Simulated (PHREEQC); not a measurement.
PHREEQC input (Pitzer model, pitzer.dat):

```
SOLUTION 1
  temp 25
  units mol/kgw
  pH 7 charge
  Br 5.7
  Na 6.464
  B 0.328
  Cl 0.6
  K 4.7
END
```

Output (species under 1e-12 mol/kgw left out):

```
Initial solution 1.

-----------------------------Solution composition------------------------------

	Elements           Molality       Moles

	B                 3.280e-01   3.280e-01
	Br                5.700e+00   5.700e+00
	Cl                6.000e-01   6.000e-01
	K                 4.700e+00   4.700e+00
	Na                6.464e+00   6.464e+00

----------------------------Description of solution----------------------------

                                       pH  =  14.924      Charge balance
                                       pe  =   4.000
    Specific Conductance (µS/cm,  25°C)  = 422586
                        Density (g/cm³)  =   1.47297
                               Volume (L)  =   1.29813
                        Activity of water  =   0.598
                 Ionic strength (mol/kgw)  =   1.116e+01
                       Mass of water (kg)  =   1.000e+00
                 Total alkalinity (eq/kg)  =   4.864e+00
                       Temperature (°C)  =  25.00
                  Electrical balance (eq)  =   6.075e-12
 Percent error, 100*(Cat-|An|)/(Cat+|An|)  =   0.00
                               Iterations  =  25
                         Gamma iterations  =   7
                      Osmotic coefficient  =   1.27656
                         Density of water  =   0.99704
                                  Total H  = 1.168604e+02
                                  Total O  = 6.135422e+01

----------------------------Distribution of species----------------------------

                                                    MacInnes  MacInnes
                                MacInnes       Log       Log       Log    mole V
   Species          Molality    Activity  Molality  Activity     Gamma  cm³/mol

   OH-             4.536e+00   5.082e+00     0.657     0.706     0.049     11.18
   H2O             5.551e+01   5.984e-01     1.744    -0.223     0.000     18.07
B             3.280e-01
   B(OH)4-         3.280e-01   1.888e-01    -0.484    -0.724    -0.240     (0)
   B(OH)3          7.636e-06   6.519e-07    -5.117    -6.186    -1.069     39.23
   B4O5(OH)4-2     1.105e-07   4.357e-11    -6.957   -10.361    -3.404     (0)
   B3O3(OH)4-      6.849e-10   1.924e-11    -9.164   -10.716    -1.551     (0)
Br            5.700e+00
   Br-             5.700e+00   3.117e+00     0.756     0.494    -0.262     26.34
Cl            6.000e-01
   Cl-             6.000e-01   4.554e-01    -0.222    -0.342    -0.120     20.71
K             4.700e+00
   K+              4.700e+00   5.452e+00     0.672     0.737     0.064     14.36
Na            6.464e+00
   Na+             6.464e+00   9.865e+00     0.811     0.994     0.184      2.23

------------------------------Saturation indices-------------------------------

  Phase               SI** log IAP   log K(298 K,   1 atm)

  Borax            -6.49      5.98   12.46  Na2(B4O5(OH)4):8H2O
  Boric_acid,s     -6.16     -6.19   -0.03  B(OH)3
  H2O(g)           -1.73     -0.22    1.50  H2O
  Halite           -0.93      0.65    1.58  NaCl
  K2B4O7:4H2O      -7.11      6.80   13.91  K2B4O7:4H2O
  KB5O8:4H2O      -19.27    -14.60    4.67  KB5O8:4H2O
  NaB5O8:5H2O     -20.46    -14.57    5.89  NaB5O8:5H2O
  NaBO2:4H2O       -0.51      9.06    9.57  NaBO2:4H2O
  Sylvite          -0.51      0.39    0.90  KCl

**For a gas, SI = log10(fugacity). Fugacity = pressure * phi / 1 atm.
  For ideal gases, phi = 1.
```

Precipitation was switched off in this run. In brines, pH and single-ion activities rest on the MacInnes convention. Rows of some solids may be left out of the saturation table. The pe isn't typed and stays at its default of 4, so the indices of metals, sulfur and redox gases mean little.
